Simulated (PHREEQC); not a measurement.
Part of a PHREEQC output (ion-association model, phreeqc.dat) (species under 1e-09 mol/kgw left out):

```
Initial solution 1.

-----------------------------Solution composition------------------------------

	Elements           Molality       Moles

	Cl                1.660e-02   1.660e-02
	Na                1.100e-02   1.100e-02
	S(6)              3.100e-03   3.100e-03
	Zn                2.800e-03   2.800e-03

----------------------------Description of solution----------------------------

                                       pH  =   2.299      Charge balance
                                       pe  =   4.000
    Specific Conductance (µS/cm,  10°C)  = 2688
                        Density (g/cm³)  =   1.00077
                               Volume (L)  =   1.00056
                        Activity of water  =   0.999
                 Ionic strength (mol/kgw)  =   2.613e-02
                       Mass of water (kg)  =   1.000e+00
                 Total alkalinity (eq/kg)  =  -6.200e-03
                       Temperature (°C)  =  10.00
                  Electrical balance (eq)  =   1.099e-10
 Percent error, 100*(Cat-|An|)/(Cat+|An|)  =   0.00
                               Iterations  =   9
                                  Total H  = 1.110186e+02
                                  Total O  = 5.551862e+01

----------------------------Distribution of species----------------------------

                                               Log       Log       Log    mole V
   Species          Molality    Activity  Molality  Activity     Gamma  cm³/mol

   H+              5.694e-03   5.021e-03    -2.245    -2.299    -0.055      0.00
   H2O             5.551e+01   9.993e-01     1.744    -0.000     0.000     18.02
Cl            1.660e-02
   Cl-             1.657e-02   1.420e-02    -1.781    -1.848    -0.067     17.48
   ZnCl+           2.994e-05   2.569e-05    -4.524    -4.590    -0.066    -32.63
   ZnCl2           3.563e-07   3.584e-07    -6.448    -6.446     0.003    139.27
   ZnCl3-          6.052e-09   5.193e-09    -8.218    -8.285    -0.066     14.97
Na            1.100e-02
   Na+             1.094e-02   9.439e-03    -1.961    -2.025    -0.064     -2.29
   NaSO4-          5.988e-05   5.184e-05    -4.223    -4.285    -0.063     15.02
S(6)          3.100e-03
   SO4-2           2.183e-03   1.211e-03    -2.661    -2.917    -0.256     12.16
   HSO4-           5.063e-04   4.355e-04    -3.296    -3.361    -0.065     39.00
   ZnSO4           3.372e-04   3.392e-04    -3.472    -3.470     0.003     24.76
   NaSO4-          5.988e-05   5.184e-05    -4.223    -4.285    -0.063     15.02
   Zn(SO4)2-2      6.887e-06   3.772e-06    -5.162    -5.423    -0.262    -28.46
Zn            2.800e-03
   Zn+2            2.426e-03   1.349e-03    -2.615    -2.870    -0.255    -23.89
   ZnSO4           3.372e-04   3.392e-04    -3.472    -3.470     0.003     24.76
   ZnCl+           2.994e-05   2.569e-05    -4.524    -4.590    -0.066    -32.63
   Zn(SO4)2-2      6.887e-06   3.772e-06    -5.162    -5.423    -0.262    -28.46
   ZnCl2           3.563e-07   3.584e-07    -6.448    -6.446     0.003    139.27
   ZnCl3-          6.052e-09   5.193e-09    -8.218    -8.285    -0.066     14.97

------------------------------Saturation indices-------------------------------

  Phase               SI** log IAP   log K(283 K,   1 atm)

  H2(g)           -12.63    -15.68   -3.05  H2
  H2O(g)           -1.91     -0.00    1.91  H2O
  Halite           -5.43     -3.87    1.56  NaCl
  O2(g)           -63.35    -66.12   -2.77  O2
  Zn(OH)2(e)       -9.77      1.73   11.50  Zn(OH)2

**For a gas, SI = log10(fugacity). Fugacity = pressure * phi / 1 atm.
  For ideal gases, phi = 1.
```

What share of the Zn does its main species hold, and what mean charge does dissolved Zn carry?

Zn+2 holds 87 % of the Zn; over all its species the charge per Zn is 1.74.

Precipitation was switched off in this run. At this temperature some constants are extrapolated from 25 °C, and those without enthalpy data are left unchanged. Rows of some solids may be left out of the saturation table. The pe isn't typed and stays at its default of 4, so the indices of metals, sulfur and redox gases mean little. Solids whose constants lack an enthalpy keep their 25 °C log K in the table.
